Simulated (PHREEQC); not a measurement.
Part of a PHREEQC output (ion-association model, wateq4f.dat) (species under 1e-09 mol/kgw left out):

```
Initial solution 1.

-----------------------------Solution composition------------------------------

	Elements           Molality       Moles

	Al                6.900e-03   6.900e-03
	C(4)              4.600e-02   4.600e-02
	K                 9.200e-02   9.200e-02
	N(-3)             3.600e-03   3.600e-03
	Na                6.900e-03   6.900e-03

----------------------------Description of solution----------------------------

                                       pH  =  10.625      Charge balance
                                       pe  =   4.000
                        Activity of water  =   0.997
                 Ionic strength (mol/kgw)  =   1.323e-01
                       Mass of water (kg)  =   1.000e+00
                 Total alkalinity (eq/kg)  =   1.232e-01
                       Total CO2 (mol/kg)  =   4.600e-02
                       Temperature (°C)  =  60.00
                  Electrical balance (eq)  =  -5.936e-15
 Percent error, 100*(Cat-|An|)/(Cat+|An|)  =  -0.00
                               Iterations  =  10
                                  Total H  = 1.110616e+02
                                  Total O  = 5.567719e+01

----------------------------Distribution of species----------------------------

                                               Log       Log       Log    mole V
   Species          Molality    Activity  Molality  Activity     Gamma  cm³/mol

   OH-             5.376e-03   3.901e-03    -2.270    -2.409    -0.139     (0)
   H2O             5.551e+01   9.973e-01     1.744    -0.001     0.000     18.32
Al            6.900e-03
   Al(OH)4-        6.900e-03   5.135e-03    -2.161    -2.289    -0.128     (0)
   Al(OH)3         2.895e-08   2.985e-08    -7.538    -7.525     0.013     (0)
C(4)          4.600e-02
   CO3-2           3.703e-02   1.228e-02    -1.431    -1.911    -0.479     (0)
   HCO3-           5.348e-03   4.058e-03    -2.272    -2.392    -0.120     (0)
   NaCO3-          3.612e-03   2.741e-03    -2.442    -2.562    -0.120     (0)
   NaHCO3          5.466e-06   5.635e-06    -5.262    -5.249     0.013     (0)
   CO2             1.828e-07   1.884e-07    -6.738    -6.725     0.013     (0)
K             9.200e-02
   K+              9.200e-02   6.706e-02    -1.036    -1.174    -0.137     (0)
N(-3)         3.600e-03
   NH3             3.578e-03   3.578e-03    -2.446    -2.446     0.000     (0)
   NH4+            2.192e-05   1.648e-05    -4.659    -4.783    -0.124     (0)
Na            6.900e-03
   NaCO3-          3.612e-03   2.741e-03    -2.442    -2.562    -0.120     (0)
   Na+             3.283e-03   2.469e-03    -2.484    -2.607    -0.124     (0)
   NaHCO3          5.466e-06   5.635e-06    -5.262    -5.249     0.013     (0)

------------------------------Saturation indices-------------------------------

  Phase               SI** log IAP   log K(333 K,   1 atm)

  Al(OH)3(a)       -2.23      6.53    8.76  Al(OH)3
  Boehmite          0.12      6.53    6.41  AlOOH
  CO2(g)           -4.94     -6.72   -1.78  CO2
  Diaspore          1.56      6.53    4.98  AlOOH
  Gibbsite          0.18      6.53    6.35  Al(OH)3
  H2(g)           -29.25    -32.53   -3.29  H2
  H2O(g)           -0.70     -0.00    0.70  H2O
  Nahcolite        -4.74     -5.00   -0.26  NaHCO3
  Natron           -7.04     -7.14   -0.10  Na2CO3:10H2O
  NH3(g)           -3.59     -2.45    1.14  NH3
  O2(g)           -14.14    -17.20   -3.06  O2
  Thermonatrite    -7.04     -7.13   -0.09  Na2CO3:H2O
  Trona            -9.95    -12.13   -2.18  NaHCO3:Na2CO3:2H2O

**For a gas, SI = log10(fugacity). Fugacity = pressure * phi / 1 atm.
  For ideal gases, phi = 1.
```

Q: What share of the C does its main species hold, and what mean charge does dissolved C carry?

A: CO3-2 holds 81 % of the C; over all its species the charge per C is -1.80.

No solid was allowed to form. Saturation is exceeded, for instance for Boehmite (slow to form), Gibbsite (slow to form); the values hold only as long as no solid forms. Away from 25 °C the constants follow the database's enthalpies or fits; those with neither stay at their 25 °C values. Rows of some solids may be left out of the saturation table. The pe isn't typed and stays at its default of 4, so the indices of metals, sulfur and redox gases mean little. Solids whose constants lack an enthalpy keep their 25 °C log K in the table.
